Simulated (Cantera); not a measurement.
Standard-state values (1 bar) from the NASA 1993 polynomials, evaluated with Cantera. Values are per mole of reaction as written; species without (g) are pure solids or liquids, kept so even where they would boil at 1 bar.

3 H(g) + 3 Cs(g) + O3(g) ⇌ 3 CsOH, with ΔH° = -2275.4 kJ and ΔS° = -813.5 J/K at 300 K.

### Question
How far is the shortcut ΔG° ≈ ΔH°(300 K) − T·ΔS°(300 K) from the full temperature-dependent value at 925, 975, 1025, 1075, 1125, 1175, 1225, 1275 K?

### Answer
| T (K) | shortcut (kJ) | full (kJ) | difference (kJ) | difference in log10 K | condensed phases |
|---|---|---|---|---|---|
| 925 | -1522.9 | -1576.6 | 53.7 | -3.03 | CsOH(l) |
| 975 | -1482.2 | -1543.1 | 60.8 | -3.26 | CsOH(l) |
| 1025 | -1441.6 | -1509.7 | 68.1 | -3.47 | CsOH(l) |
| 1075 | -1400.9 | -1476.5 | 75.6 | -3.67 | CsOH(l) |
| 1125 | -1360.2 | -1443.4 | 83.2 | -3.86 | CsOH(l) |
| 1175 | -1319.5 | -1410.4 | 90.9 | -4.04 | CsOH(l) |
| 1225 | -1278.9 | -1377.6 | 98.8 | -4.21 | CsOH(l) |
| 1275 | -1238.2 | -1345.0 | 106.8 | -4.37 | CsOH(l) |
The shortcut ignores heat capacities and the phase changes listed.
